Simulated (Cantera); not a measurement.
A perfectly stirred reactor is fed with CH₄ : H₂O = 1 : 4.5 (molar parts), at 0.570 bar; it is held at 2050 K, and followed from long to short residence time.

Computed with Cantera and GRI-Mech 3.0 (53 species, 325 reactions).

x: mole fraction; the columns are a selection and need not sum to one.

```
τ (s)      x CH₄  x H₂O   x CH₂O     x CH₃    x H₂O₂      x O    x C₂H₄
------  --------  -----  -------  --------  --------  -------  --------
8.4      3.77e-5  0.442  4.97e-8   3.35e-6  4.08e-10  7.26e-7  7.56e-10
2.4     0.000138  0.442  1.50e-7   1.20e-5  3.90e-10  6.92e-7   9.79e-9
0.70    0.000478  0.443  4.84e-7   4.07e-5  3.76e-10  6.65e-7   1.16e-7
0.20         ___  0.446      ___       ___  3.76e-10  6.56e-7       ___
0.058    0.00424  0.455  4.42e-6  0.000360  3.97e-10  6.62e-7   9.04e-6
0.017        ___  0.483      ___       ___  4.66e-10  6.70e-7       ___
0.0048    0.0182  0.543  2.77e-5   0.00164  6.37e-10  6.73e-7  0.000180
0.0014    0.0317  0.621  6.35e-5   0.00294  9.01e-10  6.74e-7  0.000578
```

### Question
Fill in the missing entries.

### Answer

- 0.20, x CH₄: 0.00155
- 0.20, x CH₂O: 1.55e-6
- 0.20, x CH₃: 0.000131
- 0.20, x C₂H₄: 1.20e-6
- 0.017, x CH₄: 0.00948
- 0.017, x CH₂O: 1.12e-5
- 0.017, x CH₃: 0.000823
- 0.017, x C₂H₄: 4.63e-5
